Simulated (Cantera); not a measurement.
Input (Python, Cantera) and output of one run.

```python
import numpy as np
import cantera as ct

gas_names = [...]  # 123 gases of nasa_gas.yaml made of C, H, O, Si
cond_names = """
    C(gr) C6H6(L) C7H8(L) C8H18(L),n-octa H2O(s) H2O(L) Si(cr) Si(L) SiC(b) SiO2(Lqz) SiO2(hqz) SiO2(L)
""".split()


# ... load() reads the species with a 1 bar reference pressure and builds the phases ...
atoms = {
    'TEOS': {'Si': 1, 'C': 8, 'H': 20, 'O': 4},
    'O3': {'O': 3},
    'H2': {'H': 2},
}
top_T = {'C(gr)': 4500, 'SiC(b)': 3050}  # K; cautious upper limits of use, not melting points


# ... equilibrate(T, P, feed) seeds the gas with the atoms and calls Mixture.equilibrate('TP', solver="vcs", rtol=1e-11, max_steps=5000) ...
results = []
feed = {'TEOS': 1, 'O3': 0.5, 'H2': 0.8}  # mol
for P in [5, 26, 140, 710, 3700, 19000, 100000]:
    for T in [723, 823, 923, 1023, 1123, 1223, 1323, 1423, 1523, 1623, 1723, 1823, 1923, 2023]:
        mix = equilibrate(T, P, feed)
        results.append((T, P, feed, dict(zip(mix.species_names, mix.species_moles))))

for T, P, feed, n in results:
    print(f"{T:7g} {P:10.4g}  " + (" + ".join(c for c in cond_names if n.get(c, 0) > 1e-12) or "gas only"))
```

Output:

```
    723          5  C(gr) + SiO2(Lqz)
    823          5  C(gr) + SiO2(Lqz)
    923          5  C(gr) + SiO2(hqz)
   1023          5  C(gr) + SiO2(hqz)
   1123          5  C(gr) + SiO2(hqz)
   1223          5  C(gr) + SiC(b)
   1323          5  C(gr) + SiC(b)
   1423          5  C(gr) + SiC(b)
   1523          5  C(gr) + SiC(b)
   1623          5  C(gr) + SiC(b)
   1723          5  C(gr) + SiC(b)
   1823          5  C(gr) + SiC(b)
   1923          5  C(gr) + SiC(b)
   2023          5  C(gr)
    723         26  C(gr) + SiO2(Lqz)
    823         26  C(gr) + SiO2(Lqz)
    923         26  C(gr) + SiO2(hqz)
   1023         26  C(gr) + SiO2(hqz)
   1123         26  C(gr) + SiO2(hqz)
   1223         26  C(gr) + SiC(b)
   1323         26  C(gr) + SiC(b)
   1423         26  C(gr) + SiC(b)
   1523         26  C(gr) + SiC(b)
   1623         26  C(gr) + SiC(b)
   1723         26  C(gr) + SiC(b)
   1823         26  C(gr) + SiC(b)
   1923         26  C(gr) + SiC(b)
   2023         26  C(gr) + SiC(b)
    723        140  C(gr) + SiO2(Lqz)
    823        140  C(gr) + SiO2(Lqz)
    923        140  C(gr) + SiO2(hqz)
   1023        140  C(gr) + SiO2(hqz)
   1123        140  C(gr) + SiO2(hqz)
   1223        140  C(gr) + SiO2(hqz)
   1323        140  C(gr) + SiC(b)
   1423        140  C(gr) + SiC(b)
   1523        140  C(gr) + SiC(b)
   1623        140  C(gr) + SiC(b)
   1723        140  C(gr) + SiC(b)
   1823        140  C(gr) + SiC(b)
   1923        140  C(gr) + SiC(b)
   2023        140  C(gr) + SiC(b)
    723        710  C(gr) + SiO2(Lqz)
    823        710  C(gr) + SiO2(Lqz)
    923        710  C(gr) + SiO2(hqz)
   1023        710  C(gr) + SiO2(hqz)
   1123        710  C(gr) + SiO2(hqz)
   1223        710  C(gr) + SiO2(hqz)
   1323        710  C(gr) + SiO2(hqz)
   1423        710  C(gr) + SiC(b)
   1523        710  C(gr) + SiC(b)
   1623        710  C(gr) + SiC(b)
   1723        710  C(gr) + SiC(b)
   1823        710  C(gr) + SiC(b)
   1923        710  C(gr) + SiC(b)
   2023        710  C(gr) + SiC(b)
    723       3700  C(gr) + SiO2(Lqz)
    823       3700  C(gr) + SiO2(Lqz)
    923       3700  C(gr) + SiO2(hqz)
   1023       3700  C(gr) + SiO2(hqz)
   1123       3700  C(gr) + SiO2(hqz)
   1223       3700  C(gr) + SiO2(hqz)
   1323       3700  C(gr) + SiO2(hqz)
   1423       3700  C(gr) + SiO2(hqz)
   1523       3700  C(gr) + SiC(b)
   1623       3700  C(gr) + SiC(b)
   1723       3700  C(gr) + SiC(b)
   1823       3700  C(gr) + SiC(b)
   1923       3700  C(gr) + SiC(b)
   2023       3700  C(gr) + SiC(b)
    723    1.9e+04  C(gr) + SiO2(Lqz)
    823    1.9e+04  C(gr) + SiO2(Lqz)
    923    1.9e+04  C(gr) + SiO2(hqz)
   1023    1.9e+04  C(gr) + SiO2(hqz)
   1123    1.9e+04  C(gr) + SiO2(hqz)
   1223    1.9e+04  C(gr) + SiO2(hqz)
   1323    1.9e+04  C(gr) + SiO2(hqz)
   1423    1.9e+04  C(gr) + SiO2(hqz)
   1523    1.9e+04  C(gr) + SiO2(hqz)
   1623    1.9e+04  C(gr) + SiC(b)
   1723    1.9e+04  C(gr) + SiC(b)
   1823    1.9e+04  C(gr) + SiC(b)
   1923    1.9e+04  C(gr) + SiC(b)
   2023    1.9e+04  C(gr) + SiC(b)
    723      1e+05  C(gr) + SiO2(Lqz)
    823      1e+05  C(gr) + SiO2(Lqz)
    923      1e+05  C(gr) + SiO2(hqz)
   1023      1e+05  C(gr) + SiO2(hqz)
   1123      1e+05  C(gr) + SiO2(hqz)
   1223      1e+05  C(gr) + SiO2(hqz)
   1323      1e+05  C(gr) + SiO2(hqz)
   1423      1e+05  C(gr) + SiO2(hqz)
   1523      1e+05  C(gr) + SiO2(hqz)
   1623      1e+05  C(gr) + SiO2(hqz)
   1723      1e+05  C(gr) + SiC(b)
   1823      1e+05  C(gr) + SiC(b)
   1923      1e+05  C(gr) + SiC(b)
   2023      1e+05  C(gr) + SiC(b)
```

Cantera equilibrium calculation (NASA polynomials, part measured and part estimated; ideal gas, pure solids and liquids). The feed counts by its element totals alone. The tables hold silica as quartz up to 1696 K and as liquid above; real silica turns to tridymite and cristobalite and melts near 1996 K.
